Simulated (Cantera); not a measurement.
# Reactions in the system Cl-Fe-H

Cantera with NASA thermochemical tables; ideal gases at 1 bar, condensed phases pure. Values are per mole of reaction as written; species without (g) are pure solids or liquids, kept so even where they would boil at 1 bar.

3 HCl(g) + Fe → FeCl3 + 3 H(g)

```
T (K)  ΔH° (kJ)  ΔS° (J/K)  ΔG° (kJ)  log10 K  condensed phases
-----  --------  ---------  --------  -------  ----------------
473       540.8      -77.4     577.4   -63.76   Fe(α), FeCl3(s)
523       544.0      -71.0     581.1   -58.03   Fe(α), FeCl3(s)
573       547.2      -65.0     584.5   -53.28   Fe(α), FeCl3(s)
623       594.1       16.0     584.1   -48.97   Fe(α), FeCl3(l)
673       597.8       21.7     583.2   -45.26   Fe(α), FeCl3(l)
723       601.4       26.9     582.0   -42.04   Fe(α), FeCl3(l)
773       604.9       31.6     580.5   -39.23   Fe(α), FeCl3(l)
823       608.3       35.8     578.8   -36.74   Fe(α), FeCl3(l)
```
